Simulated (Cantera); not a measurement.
A closed system holds: 1 mol SiC, 0.16 mol CO2, 960 mol N2, equilibrated at 10000 Pa.

Method: chemical equilibrium by Gibbs-energy minimisation in Cantera with the NASA 1993 tables (ideal gas, pure condensed phases). Candidate condensed phases: C, Si, SiC, SiO2, Si2N2O, Si3N4; 34 gas species. The tables' values for SiN are old estimates; treat these amounts as uncertain. Kinetics and transport are ignored. All values below are at 2200 K.

Base state: N2 0.999, Si 0.000396, CO 0.000328, SiC2 3.80e-5, Si2C 2.32e-5, SiN 2.11e-5, CN 1.91e-5, C2N2 1.00e-5 (mole fractions); condensed: C(graphite) + SiC(s).

Question: What changes in the equilibrium state with this change: CO2 from 0.16 to 2.9 mol?

Answer: 
```csv
species,before,after
N2,0.999,0.995
CO,0.000328,0.00331
SiO,4.65e-6,0.00103
CO2,<1e-9,0.000727
Si,0.000396,<1e-9
"C(graphite), mol",0.204,0
"SiC(s), mol",0.508,0
```

Question: What changes in the equilibrium state with this change: N2 from 960 to 37 mol?

Answer: 
| species | before | after |
|---|---|---|
| N2 | 0.999 | 0.990 |
| CO | 0.000328 | 0.00724 |
| Si | 0.000396 | 0.00142 |
| SiO | 4.65e-6 | 0.00132 |
| C2N2 | 1.00e-5 | 7.73e-7 |
| Si2N | 2.50e-6 | 3.20e-5 |
| CN | 1.91e-5 | 5.30e-6 |
| C(graphite), mol | 0.204 | 0 |
| SiC(s), mol | 0.508 | 0.885 |
